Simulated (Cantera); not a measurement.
Source: NASA polynomial tables (part measured, part estimated), evaluated in Cantera. Values are per mole of reaction as written; species without (g) are pure solids or liquids, kept so even where they would boil at 1 bar.

Between 1325 and 1850 K, where is each reaction favourable under standard conditions?
- Sr + 3 F2(g) + N2O(g) = 2 NF3(g) + SrO


- Sr + 3 F2(g) + N2O(g) = 2 NF3(g) + SrO: ΔG° is -536 kJ at 1325 K and -381 kJ at 1850 K; it stays negative (K > 1). ΔH° is -924 kJ and ΔS° -293 J/K at 1850 K.
